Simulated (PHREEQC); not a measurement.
Part of a PHREEQC output (ion-association model, phreeqc.dat) (species under 1e-09 mol/kgw left out):

```
Initial solution 1.

-----------------------------Solution composition------------------------------

	Elements           Molality       Moles

	C(4)              9.200e-05   9.200e-05
	K                 1.344e-03   1.344e-03
	Na                1.720e-03   1.720e-03
	Si                8.600e-04   8.600e-04

----------------------------Description of solution----------------------------

                                       pH  =  11.278      Charge balance
                                       pe  =   4.000
    Specific Conductance (µS/cm,  25°C)  = 575
                        Density (g/cm³)  =   0.99723
                               Volume (L)  =   1.00299
                        Activity of water  =   1.000
                 Ionic strength (mol/kgw)  =   3.157e-03
                       Mass of water (kg)  =   1.000e+00
                 Total alkalinity (eq/kg)  =   3.064e-03
                       Total CO2 (mol/kg)  =   9.200e-05
                       Temperature (°C)  =  25.00
                  Electrical balance (eq)  =  -5.001e-14
 Percent error, 100*(Cat-|An|)/(Cat+|An|)  =  -0.00
                               Iterations  =   8
                                  Total H  = 1.110171e+02
                                  Total O  = 5.551198e+01

----------------------------Distribution of species----------------------------

                                               Log       Log       Log    mole V
   Species          Molality    Activity  Molality  Activity     Gamma  cm³/mol

   OH-             2.043e-03   1.920e-03    -2.690    -2.717    -0.027     -4.08
   H2O             5.551e+01   9.999e-01     1.744    -0.000     0.000     18.07
C(4)          9.200e-05
   CO3-2           8.221e-05   6.466e-05    -4.085    -4.189    -0.104     -5.18
   HCO3-           7.718e-06   7.269e-06    -5.112    -5.139    -0.026     24.71
   NaCO3-          2.070e-06   1.947e-06    -5.684    -5.711    -0.027     -1.00
   NaHCO3          6.603e-09   6.608e-09    -8.180    -8.180     0.000      1.80
K             1.344e-03
   K+              1.344e-03   1.263e-03    -2.872    -2.898    -0.027      9.03
Na            1.720e-03
   Na+             1.718e-03   1.617e-03    -2.765    -2.791    -0.026     -1.44
   NaCO3-          2.070e-06   1.947e-06    -5.684    -5.711    -0.027     -1.00
   NaHCO3          6.603e-09   6.608e-09    -8.180    -8.180     0.000      1.80
Si            8.600e-04
   H3SiO4-         8.198e-04   7.710e-04    -3.086    -3.113    -0.027     28.00
   H4SiO4          2.754e-05   2.756e-05    -4.560    -4.560     0.000     52.08
   H2SiO4-2        1.265e-05   9.948e-06    -4.898    -5.002    -0.104     (0)

------------------------------Saturation indices-------------------------------

  Phase               SI** log IAP   log K(298 K,   1 atm)

  Chalcedony       -1.01     -4.56   -3.55  SiO2
  CO2(g)           -8.60    -10.06   -1.47  CO2
  H2(g)           -30.61    -33.71   -3.10  H2
  H2O(g)           -1.50     -0.00    1.50  H2O
  O2(g)           -22.08    -24.97   -2.89  O2
  Quartz           -0.58     -4.56   -3.98  SiO2
  SiO2(a)          -1.85     -4.56   -2.71  SiO2

**For a gas, SI = log10(fugacity). Fugacity = pressure * phi / 1 atm.
  For ideal gases, phi = 1.
```

Question: What share of the C does its main species hold, and what mean charge does dissolved C carry?

Answer: CO3-2 holds 89 % of the C; over all its species the charge per C is -1.89.

No solid was allowed to form. Species that the database lacks are ignored. Rows of some solids may be left out of the saturation table. The pe isn't typed and stays at its default of 4, so the indices of metals, sulfur and redox gases mean little. The printed conductance leaves out ions that have no diffusion coefficient in the database.
